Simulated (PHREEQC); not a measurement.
Part of a PHREEQC output (ion-association model, phreeqc.dat) (species under 1e-09 mol/kgw left out):

```
Initial solution 1.

-----------------------------Solution composition------------------------------

	Elements           Molality       Moles

	Cl                1.600e-03   1.600e-03
	Cu(2)             1.500e-01   1.500e-01
	Na                1.600e-03   1.600e-03
	S(6)              1.543e-01   1.543e-01

----------------------------Description of solution----------------------------

                                       pH  =   2.635      Charge balance
                                       pe  =   4.000
    Specific Conductance (µS/cm,  25°C)  = 12570
                        Density (g/cm³)  =   1.02088
                               Volume (L)  =   1.00351
                        Activity of water  =   0.996
                 Ionic strength (mol/kgw)  =   3.012e-01
                       Mass of water (kg)  =   1.000e+00
                 Total alkalinity (eq/kg)  =  -8.600e-03
                       Temperature (°C)  =  25.00
                  Electrical balance (eq)  =  -3.825e-14
 Percent error, 100*(Cat-|An|)/(Cat+|An|)  =  -0.00
                               Iterations  =   9
                                  Total H  = 1.110210e+02
                                  Total O  = 5.612342e+01

----------------------------Distribution of species----------------------------

                                               Log       Log       Log    mole V
   Species          Molality    Activity  Molality  Activity     Gamma  cm³/mol

   H+              2.965e-03   2.319e-03    -2.528    -2.635    -0.107      0.00
   H2O             5.551e+01   9.960e-01     1.744    -0.002     0.000     18.07
Cl            1.600e-03
   Cl-             1.512e-03   1.037e-03    -2.820    -2.984    -0.164     18.55
   CuCl+           8.761e-05   6.025e-05    -4.057    -4.220    -0.163      1.31
   CuCl2           3.129e-08   3.354e-08    -7.505    -7.474     0.030     31.02
Cu(2)         1.500e-01
   CuSO4           7.541e-02   8.082e-02    -1.123    -1.092     0.030     13.09
   Cu+2            7.451e-02   2.159e-02    -1.128    -1.666    -0.538    -25.62
   CuCl+           8.761e-05   6.025e-05    -4.057    -4.220    -0.163      1.31
   CuOH+           1.349e-07   9.275e-08    -6.870    -7.033    -0.163     (0)
   CuCl2           3.129e-08   3.354e-08    -7.505    -7.474     0.030     31.02
   Cu2(OH)2+2      1.301e-08   3.764e-09    -7.886    -8.424    -0.539     (0)
Na            1.600e-03
   Na+             1.464e-03   1.069e-03    -2.834    -2.971    -0.137     -0.81
   NaSO4-          1.361e-04   9.820e-05    -3.866    -4.008    -0.142     18.53
S(6)          1.543e-01
   CuSO4           7.541e-02   8.082e-02    -1.123    -1.092     0.030     13.09
   SO4-2           7.312e-02   1.833e-02    -1.136    -1.737    -0.601     16.46
   HSO4-           5.635e-03   4.133e-03    -2.249    -2.384    -0.135     40.74
   NaSO4-          1.361e-04   9.820e-05    -3.866    -4.008    -0.142     18.53

------------------------------Saturation indices-------------------------------

  Phase               SI** log IAP   log K(298 K,   1 atm)

  H2(g)           -13.32    -16.42   -3.10  H2
  H2O(g)           -1.50     -0.00    1.50  H2O
  Halite           -7.53     -5.96    1.57  NaCl
  O2(g)           -56.65    -59.54   -2.89  O2

**For a gas, SI = log10(fugacity). Fugacity = pressure * phi / 1 atm.
  For ideal gases, phi = 1.
```

### Question
What share of the Na does its main species hold, and what mean charge does dissolved Na carry?

### Answer
Na+ holds 91 % of the Na; over all its species the charge per Na is 0.83.

No solid was allowed to form. Rows of some solids may be left out of the saturation table. The pe isn't typed and stays at its default of 4, so the indices of metals, sulfur and redox gases mean little.
